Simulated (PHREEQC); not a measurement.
PHREEQC input (ion-association model, wateq4f.dat):

```
SOLUTION 1
  temp 20
  units mol/kgw
  pH 7 charge
  K 0.011
  Si 3.7e-05
  Na 0.142074
  C(4) 0.071
END
```

Output (species under 1e-08 mol/kgw left out):

```
Initial solution 1.

-----------------------------Solution composition------------------------------

	Elements           Molality       Moles

	C(4)              7.100e-02   7.100e-02
	K                 1.100e-02   1.100e-02
	Na                1.421e-01   1.421e-01
	Si                3.700e-05   3.700e-05

----------------------------Description of solution----------------------------

                                       pH  =  12.085      Charge balance
                                       pe  =   4.000
                        Activity of water  =   0.996
                 Ionic strength (mol/kgw)  =   1.736e-01
                       Mass of water (kg)  =   1.000e+00
                 Total alkalinity (eq/kg)  =   1.531e-01
                       Total CO2 (mol/kg)  =   7.100e-02
                       Temperature (°C)  =  20.00
                  Electrical balance (eq)  =  -3.601e-11
 Percent error, 100*(Cat-|An|)/(Cat+|An|)  =  -0.00
                               Iterations  =   9
                                  Total H  = 1.110244e+02
                                  Total O  = 5.573080e+01

----------------------------Distribution of species----------------------------

                                               Log       Log       Log    mole V
   Species          Molality    Activity  Molality  Activity     Gamma  cm³/mol

   OH-             1.143e-02   8.232e-03    -1.942    -2.084    -0.143     (0)
   H2O             5.551e+01   9.964e-01     1.744    -0.002     0.000     18.05
C(4)          7.100e-02
   CO3-2           4.557e-02   1.491e-02    -1.341    -1.826    -0.485     (0)
   NaCO3-          2.503e-02   1.893e-02    -1.602    -1.723    -0.121     (0)
   HCO3-           3.847e-04   2.910e-04    -3.415    -3.536    -0.121     (0)
   NaHCO3          1.385e-05   1.442e-05    -4.859    -4.841     0.017     (0)
K             1.100e-02
   K+              1.100e-02   7.969e-03    -1.959    -2.099    -0.140     (0)
Na            1.421e-01
   Na+             1.170e-01   8.811e-02    -0.932    -1.055    -0.123     (0)
   NaCO3-          2.503e-02   1.893e-02    -1.602    -1.723    -0.121     (0)
   NaHCO3          1.385e-05   1.442e-05    -4.859    -4.841     0.017     (0)
Si            3.700e-05
   H3SiO4-         3.255e-05   2.378e-05    -4.488    -4.624    -0.136     (0)
   H2SiO4-2        4.302e-06   1.407e-06    -5.366    -5.852    -0.485     (0)
   H4SiO4          1.524e-07   1.586e-07    -6.817    -6.800     0.017     (0)

------------------------------Saturation indices-------------------------------

  Phase               SI** log IAP   log K(293 K,   1 atm)

  Chalcedony       -3.19     -6.80   -3.61  SiO2
  CO2(g)           -7.83     -9.24   -1.41  CO2
  Cristobalite     -3.14     -6.80   -3.66  SiO2
  H2(g)           -32.17    -35.30   -3.13  H2
  H2O(g)           -1.64     -0.00    1.64  H2O
  Nahcolite        -4.00     -4.59   -0.59  NaHCO3
  Natron           -2.44     -3.95   -1.51  Na2CO3:10H2O
  O2(g)           -20.57    -23.43   -2.85  O2
  Quartz           -2.74     -6.80   -4.06  SiO2
  Silicagel        -3.72     -6.80   -3.07  SiO2
  SiO2(a)          -4.04     -6.80   -2.75  SiO2
  Thermonatrite    -4.10     -3.94    0.16  Na2CO3:H2O
  Trona            -7.96     -8.53   -0.57  NaHCO3:Na2CO3:2H2O

**For a gas, SI = log10(fugacity). Fugacity = pressure * phi / 1 atm.
  For ideal gases, phi = 1.
```

Precipitation was switched off in this run. Complexes and solids missing from the database can't appear. Rows of some solids may be left out of the saturation table. The pe isn't typed and stays at its default of 4, so the indices of metals, sulfur and redox gases mean little.
